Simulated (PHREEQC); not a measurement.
## Geothermal or formation water: an equilibrium model

Synthetic water in mmol/kgw, 65 °C, pH 8.8, pe -1.6: Na 85.1; K 1.67; Ca 0.0702; Mg 5.02; Cl 77.1; S(6) 8.67; Alkalinity (meq/kgw) 1.23; Sr 0.0148; Ba 0.02; Li 0.0281; Mn(2) 0.119.

Valence states are taken as typed.

Equilibrium calculation in PHREEQC: ion-association model, phreeqc.dat.

```
Property                      Value
--------------------  -------------
ionic strength        0.101 mol/kgw
specific conductance    19200 µS/cm
density                 0.985 g/cm³
charge-balance error          0.9 %
```

```csv
species,molality,activity,log γ
Na+,0.0838,0.0645,-0.114
Cl-,0.0771,0.0578,-0.125
SO4-2,0.00601,0.00207,-0.462
Mg+2,0.00338,0.00128,-0.423
K+,0.00163,0.00122,-0.126
MgSO4,0.00150,0.00154,0.010
NaSO4-,0.00108,0.000837,-0.111
HCO3-,0.000466,0.000360,-0.111
NaCO3-,0.000155,0.000119,-0.117
OH-,0.000106,7.91e-5,-0.128
MgOH+,8.95e-5,7.05e-5,-0.104
Mn+2,5.90e-5,2.20e-5,-0.428
Ca+2,5.83e-5,2.11e-5,-0.442
CO3-2,4.66e-5,1.67e-5,-0.446
KSO4-,4.24e-5,3.28e-5,-0.111
MgCO3,3.68e-5,3.76e-5,0.010
```

This is a speciation only: nothing precipitates in the calculation. Examples of supersaturated solids here: Rhodochrosite, Barite. Others may be too. Species that the database lacks are ignored. Away from 25 °C the constants follow the database's enthalpies or fits; those with neither stay at their 25 °C values.
